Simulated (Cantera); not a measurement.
Cantera with NASA thermochemical tables; ideal gases at 1 bar, condensed phases pure. Values are per mole of reaction as written; species without (g) are pure solids or liquids, kept so even where they would boil at 1 bar.

Question: Between 300 and 775 K, where is each reaction favourable under standard conditions?
- NO(g) + 4 Hg(g) + 3 OH(g) = NH3(g) + 4 HgO

Answer: 
- NO(g) + 4 Hg(g) + 3 OH(g) = NH3(g) + 4 HgO: ΔG° is -568 kJ at 300 K and -107 kJ at 775 K; it stays negative (K > 1). ΔH° is -841 kJ and ΔS° -947 J/K at 775 K.
